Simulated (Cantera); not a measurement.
Input (Python, Cantera) and output of one run.

```python
import numpy as np
import cantera as ct

gas_names = """
    LiCL O H2O CL O3 Li
""".split()
cond_names = """
    LiOH(s) LiOH(L)
""".split()


# ... load() reads the species with a 1 bar reference pressure and builds the phases ...
species = {s.name: s for s in load("nasa_gas.yaml", gas_names) + load("nasa_condensed.yaml", cond_names)}
# Each term lists the table entries of one substance; the one whose range holds T is used.
reactions = {
    '2 LiCl(g) + O(g) + H2O(g) = 2 Cl(g) + 2 LiOH':
        [(-2, ['LiCL']), (-1, ['O']), (-1, ['H2O']), (2, ['CL']), (2, ['LiOH(s)', 'LiOH(L)'])],
    '6 LiOH = 3 H2O(g) + O3(g) + 6 Li(g)':
        [(-6, ['LiOH(s)', 'LiOH(L)']), (3, ['H2O']), (1, ['O3']), (6, ['Li'])],
}


def pick(names, T):
    return next(species[n] for n in names if species[n].thermo.min_temp <= T <= species[n].thermo.max_temp)


results = []
for label, terms in reactions.items():
    print(label)
    print("     T/K   dH/kJ  dS/(J/K)   dG/kJ   log10 K")
    for T in [300, 1625, 1675, 1725, 1775, 1825, 1875, 1925, 1975]:
        used = [(nu, pick(names, T)) for nu, names in terms]
        dH = sum(nu * s.thermo.h(T) for nu, s in used) / 1e6
        dS = sum(nu * s.thermo.s(T) for nu, s in used) / 1e3
        dG = dH - T * dS / 1e3
        logK = -dG * 1e6 / (ct.gas_constant * T * np.log(10))
        results.append((label, T, dH, dS, dG, logK, [s.name for _, s in used]))
        print(f"{T:8g} {dH:8.1f} {dS:8.1f} {dG:8.1f} {logK:8.2f}")
```

Result:

```
2 LiCl(g) + O(g) + H2O(g) = 2 Cl(g) + 2 LiOH
     T/K   dH/kJ  dS/(J/K)   dG/kJ   log10 K
     300   -343.2   -359.3   -235.4    40.98
    1625   -212.3   -203.0    117.5    -3.78
    1675   -208.7   -200.8    127.6    -3.98
    1725   -205.2   -198.7    137.6    -4.17
    1775   -201.7   -196.7    147.5    -4.34
    1825   -198.2   -194.8    157.3    -4.50
    1875   -194.7   -192.9    167.0    -4.65
    1925   -191.3   -191.1    176.6    -4.79
    1975   -187.9   -189.4    186.1    -4.92
6 LiOH = 3 H2O(g) + O3(g) + 6 Li(g)
     T/K   dH/kJ  dS/(J/K)   dG/kJ   log10 K
     300   3281.7   1380.3   2867.6  -499.29
    1625   2924.4    958.5   1366.9   -43.94
    1675   2914.9    952.7   1319.1   -41.13
    1725   2905.5    947.2   1271.6   -38.50
    1775   2896.2    941.9   1224.4   -36.03
    1825   2887.1    936.8   1177.4   -33.70
    1875   2878.0    931.9   1130.7   -31.50
    1925   2869.1    927.2   1084.2   -29.42
    1975   2860.3    922.7   1038.0   -27.45
```

Standard-state values (1 bar) from the NASA 1993 polynomials, evaluated with Cantera. Condensed species are held in their standard states even where they would react or evaporate.
